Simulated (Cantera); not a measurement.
An adiabatic, constant-pressure homogeneous reactor starts with 21.0 % CH₃OH, 13.1 % O₂, 49.4 % N₂, 16.0 % H₂O, 0.421 % H₂, at 1350 K and 170000 Pa.

Detailed kinetics in Cantera: GRI-Mech 3.0 (53 species, 325 reactions). GRI-Mech 3.0 was tuned for natural gas; its chemistry of methanol as a main component is partial and can be far from experiment.

x: mole fraction; the columns are a selection and need not sum to one.

```
t (s)     T (K)  x CH₃OH     x O₂  x H₂O   x H₂O₂    x CH₂O
--------  -----  -------  -------  -----  -------  --------
3.00e-6    1350    0.210    0.131  0.160        ?   4.81e-6
6.59e-6    1350    0.210    0.131  0.160        ?   1.18e-5
1.45e-5    1350    0.210    0.131  0.160        ?   2.94e-5
3.18e-5    1350    0.210    0.131  0.160        ?   7.52e-5
6.98e-5    1350    0.210    0.131  0.160        ?  0.000223
0.000153   1350    0.209    0.131  0.160        ?   0.00102
0.000337   1370    0.190    0.123  0.168        ?    0.0147
0.000739   2186   <1e-12  1.81e-5  0.285        ?   1.32e-8
0.00162    2206   <1e-12  3.42e-6  0.287        ?   1.38e-8
0.00357    2207   <1e-12  2.58e-6  0.287  2.09e-9   1.38e-8
0.00783    2207   <1e-12  2.57e-6  0.287  2.08e-9   1.38e-8
0.0172     2207   <1e-12  2.57e-6  0.287  2.08e-9   1.38e-8
0.0378     2207   <1e-12  2.57e-6  0.287  2.08e-9   1.38e-8
0.0829     2207   <1e-12  2.57e-6  0.287  2.08e-9   1.38e-8
0.182      2207   <1e-12  2.57e-6  0.287  2.08e-9   1.38e-8
0.400      2207   <1e-12  2.56e-6  0.287  2.08e-9   1.38e-8
```

### Question
Some entries are withheld; supply them.

### Answer

- 3.00e-6, x H₂O₂: 4.53e-9
- 6.59e-6, x H₂O₂: 2.72e-8
- 1.45e-5, x H₂O₂: 1.77e-7
- 3.18e-5, x H₂O₂: 1.18e-6
- 6.98e-5, x H₂O₂: 6.99e-6
- 0.000153, x H₂O₂: 4.03e-5
- 0.000337, x H₂O₂: 0.000920
- 0.000739, x H₂O₂: 1.25e-8
- 0.00162, x H₂O₂: 2.71e-9
